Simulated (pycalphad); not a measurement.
CALPHAD calculation (pycalphad, COST 507 light-alloy database (1999)), 1 atm. The database dates from 1999; later assessments differ in places, in temperatures and in the compounds included. The system is extrapolated from its subsystems; higher-order compounds may be missing. Amounts are mole fractions of atoms.

**Question.** Give the equilibrium state of Al-0.2973Si-2.131Zr (wt.%) at 725 K.

**Answer.** fcc, fraction 0.980, with 0.02 Si, 0.04 Zr wt.%; AL3ZR, fraction 0.014, with no Si, 53.0 Zr wt.%; SIZR, fraction 0.005, with 23.5 Si, 76.5 Zr wt.%.

**Question.** Give the equilibrium state of Al-0.2973Si-2.131Zr (wt.%) at 1025 K.

**Answer.** 
```
T = 1025.00 K, P = 101325 Pa, N = 1 mol of atoms
G = -45541 J/mol, H = 30582 J/mol, S = 74.27 J/(mol K)  (SER reference)
chemical potentials (J/mol): Al -44557, Si -73852, Zr -184922
phase             fraction      x(Al)      x(Si)      x(Zr)
LIQUID              0.9776     0.9962     0.0030   0.000825
AL3ZR               0.0224     0.7500       none     0.2500
```

Database names, with the compositions (at.%) that they take in these runs: AL3ZR: Al 75 Zr 25; SIZR: Si 50 Zr 50. An entry "none" or "no" means that the model of the phase leaves that element out.
